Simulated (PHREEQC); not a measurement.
Predominance of Fe at 25 °C: total Fe 2e-05 mol/kgw, in an inert sodium salt; pH is set by adding NaOH or an inert acid, and the ionic strength runs from 0.10 to 0.24 mol/kgw over the map. No CO2 enters from the air. The second axis is pe, inside the stability field of water, with full redox equilibrium. Solids allowed: Hematite, Magnetite. Others were left out.  Each point names the form that holds most of the Fe.

Computed with PHREEQC (ion-association model, wateq4f.dat).

### Question
Which form predominates at each of these points? (1) pH 13, pe -11 (Eh -0.65 V); (2) pH 1, pe 1 (Eh 0.06 V); (3) pH 8, pe 6 (Eh 0.35 V); (4) pH 6, pe 8 (Eh 0.47 V); (5) pH 12, pe -10 (Eh -0.59 V); (6) pH 1, pe 9 (Eh 0.53 V).

### Answer
(1) Magnetite (solid); (2) Fe+2; (3) Hematite (solid); (4) Hematite (solid); (5) Magnetite (solid); (6) Fe+2.

Phases and species missing from the database can't appear, and slow reactions may keep a real system off this map.  Solid Fe(OH)2 and iron metal are not in the database.
